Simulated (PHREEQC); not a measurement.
PHREEQC input (ion-association model, wateq4f.dat):

```
SOLUTION 1
  temp 20
  units mol/kgw
  pH 7 charge
  F 0.0019
  N(-3) 0.00095
END
```

Output (species under 1e-08 mol/kgw left out):

```
Initial solution 1.

-----------------------------Solution composition------------------------------

	Elements           Molality       Moles

	F                 1.900e-03   1.900e-03
	N(-3)             9.500e-04   9.500e-04

----------------------------Description of solution----------------------------

                                       pH  =   3.465      Charge balance
                                       pe  =   4.000
                        Activity of water  =   1.000
                 Ionic strength (mol/kgw)  =   1.306e-03
                       Mass of water (kg)  =   1.000e+00
                 Total alkalinity (eq/kg)  =  -9.500e-04
                       Temperature (°C)  =  20.00
                  Electrical balance (eq)  =   4.947e-13
 Percent error, 100*(Cat-|An|)/(Cat+|An|)  =   0.00
                               Iterations  =   7
                                  Total H  = 1.110172e+02
                                  Total O  = 5.550622e+01

----------------------------Distribution of species----------------------------

                                               Log       Log       Log    mole V
   Species          Molality    Activity  Molality  Activity     Gamma  cm³/mol

   H+              3.562e-04   3.429e-04    -3.448    -3.465    -0.017      0.00
   H2O             5.551e+01   9.999e-01     1.744    -0.000     0.000     18.05
F             1.900e-03
   F-              1.303e-03   1.252e-03    -2.885    -2.902    -0.018     (0)
   HF              5.888e-04   5.890e-04    -3.230    -3.230     0.000     (0)
   HF2-            2.825e-06   2.713e-06    -5.549    -5.567    -0.018     (0)
   H2F2            1.080e-06   1.080e-06    -5.967    -5.966     0.000     (0)
N(-3)         9.500e-04
   NH4+            9.500e-04   9.126e-04    -3.022    -3.040    -0.017     (0)

------------------------------Saturation indices-------------------------------

  Phase               SI** log IAP   log K(293 K,   1 atm)

  H2(g)           -14.93    -18.06   -3.13  H2
  H2O(g)           -1.64     -0.00    1.64  H2O
  NH3(g)          -10.85     -8.98    1.87  NH3
  O2(g)           -55.05    -57.91   -2.85  O2

**For a gas, SI = log10(fugacity). Fugacity = pressure * phi / 1 atm.
  For ideal gases, phi = 1.
```

Precipitation was switched off in this run. Rows of some solids may be left out of the saturation table. The pe isn't typed and stays at its default of 4, so the indices of metals, sulfur and redox gases mean little.
